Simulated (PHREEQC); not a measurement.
PHREEQC input (ion-association model, wateq4f.dat):

```
SOLUTION_SPECIES
  CO3-2 + 10 H+ + 8 e- = CH4 + 3 H2O  # shut off: no methane
    -log_k -100
    -delta_h 0
    -analytic -100
SOLUTION 1
  temp 25
  units mol/kgw
  pH 7 charge
END
SELECTED_OUTPUT 1
  -reset false
  -pH true
  -pe true
  -ionic_strength true
  -water true
  -totals Br C K Mn C(-4) C(4) Mn(2) Mn(3) Mn(6) Mn(7)
  -molalities H+ Br- CO3-2 K+ Mn+2 CO2 HCO3- O2 OH- Mn+3
    MnOH+ Mn(OH)3- MnHCO3+ MnO4- MnO4-2 MnCO3
  -equilibrium_phases Rhodochrosite Pyrochroite
PRINT
  -reset false
USE solution 1
REACTION 1
  KBr 1
  0 0.00208 0.00417 0.00625 0.00833 0.0104 0.0125 0.0146 0.0167 0.0187 0.0208 0.0229 0.025 moles
EQUILIBRIUM_PHASES 1
  Rhodochrosite 0 0.5
  Pyrochroite 0 0
END
```

Selected output (columns that matter, 13 of 13 rows; KBr added (mol) added in front):

```
KBr added (mol)	pH	mu	Br	C	K	Mn	m_H+	m_Br-	m_CO3-2	m_K+	m_Mn+2	m_HCO3-	m_OH-	Rhodochrosite
0	9.058	3.7408e-05	0	1.3083e-05	0	1.3083e-05	8.8122e-10	0	6.4671e-07	0	1.2133e-05	1.1812e-05	1.1523e-05	0.49999
0.00208	9.0748	0.0021211	0.00208	1.4264e-05	0.00208	1.4264e-05	8.8271e-10	0.00208	8.2934e-07	0.00208	1.3313e-05	1.2811e-05	1.252e-05	0.49999
0.00417	9.0817	0.0042128	0.00417	1.4807e-05	0.00417	1.4807e-05	8.8318e-10	0.00417	9.2158e-07	0.00417	1.3855e-05	1.3262e-05	1.297e-05	0.49999
0.00625	9.0866	0.0062942	0.00625	1.5216e-05	0.00625	1.5216e-05	8.8348e-10	0.00625	9.9453e-07	0.00625	1.4264e-05	1.3598e-05	1.3306e-05	0.49998
0.00833	9.0904	0.0083752	0.00833	1.5557e-05	0.00833	1.5557e-05	8.8371e-10	0.00833	1.0576e-06	0.00833	1.4604e-05	1.3876e-05	1.3583e-05	0.49998
0.0104	9.0936	0.010446	0.0104	1.5853e-05	0.0104	1.5853e-05	8.839e-10	0.0104	1.114e-06	0.0104	1.49e-05	1.4116e-05	1.3823e-05	0.49998
0.0125	9.0964	0.012547	0.0125	1.6122e-05	0.0125	1.6122e-05	8.8406e-10	0.0125	1.1665e-06	0.0125	1.5169e-05	1.4333e-05	1.4039e-05	0.49998
0.0146	9.0989	0.014648	0.0146	1.6367e-05	0.0146	1.6367e-05	8.8421e-10	0.0146	1.2154e-06	0.0146	1.5413e-05	1.4529e-05	1.4235e-05	0.49998
0.0167	9.1011	0.016749	0.0167	1.6592e-05	0.0167	1.6592e-05	8.8435e-10	0.0167	1.2615e-06	0.0167	1.5639e-05	1.4709e-05	1.4414e-05	0.49998
0.0187	9.103	0.018749	0.0187	1.6793e-05	0.0187	1.6793e-05	8.8448e-10	0.0187	1.3031e-06	0.0187	1.584e-05	1.4868e-05	1.4573e-05	0.49998
0.0208	9.1049	0.02085	0.0208	1.6991e-05	0.0208	1.6991e-05	8.846e-10	0.0208	1.3449e-06	0.0208	1.6038e-05	1.5024e-05	1.4729e-05	0.49998
0.0229	9.1066	0.02295	0.0229	1.7178e-05	0.0229	1.7178e-05	8.8472e-10	0.0229	1.3849e-06	0.0229	1.6224e-05	1.5171e-05	1.4876e-05	0.49998
0.025	9.1081	0.025051	0.025	1.7355e-05	0.025	1.7355e-05	8.8484e-10	0.025	1.4235e-06	0.025	1.6402e-05	1.531e-05	1.5015e-05	0.49998
```
